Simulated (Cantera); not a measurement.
Cantera with NASA thermochemical tables; ideal gases at 1 bar, condensed phases pure. Values are per mole of reaction as written; species without (g) are pure solids or liquids, kept so even where they would boil at 1 bar. NbO: taken at fixed stoichiometry.

2 NbO + 2 NH₃(g) ⇌ 2 NO(g) + 3 H₂(g) + 2 Nb, with ΔH° = 1113.8 kJ and ΔS° = 409.1 J/K at 300 K.

Task: How far is the shortcut ΔG° ≈ ΔH°(300 K) − T·ΔS°(300 K) from the full temperature-dependent value at 2223, 2298, 2373, 2448, 2523, 2598, 2673, 2748, 2823 K?

Result: 
```csv
T (K),shortcut (kJ),full (kJ),difference (kJ),difference in log10 K,condensed phases
2223,204.4,165.9,38.5,-0.90,"NbO(l), Nb(s)"
2298,173.7,139.9,33.8,-0.77,"NbO(l), Nb(s)"
2373,143.0,114.0,29.0,-0.64,"NbO(l), Nb(s)"
2448,112.3,88.2,24.1,-0.52,"NbO(l), Nb(s)"
2523,81.7,62.4,19.2,-0.40,"NbO(l), Nb(s)"
2598,51.0,36.7,14.3,-0.29,"NbO(l), Nb(s)"
2673,20.3,10.9,9.4,-0.18,"NbO(l), Nb(s)"
2748,-10.4,-14.7,4.4,-0.08,"NbO(l), Nb(s)"
2823,-41.1,-41.8,0.8,-0.01,"NbO(l), Nb(l)"
```
The shortcut ignores heat capacities and the phase changes listed.
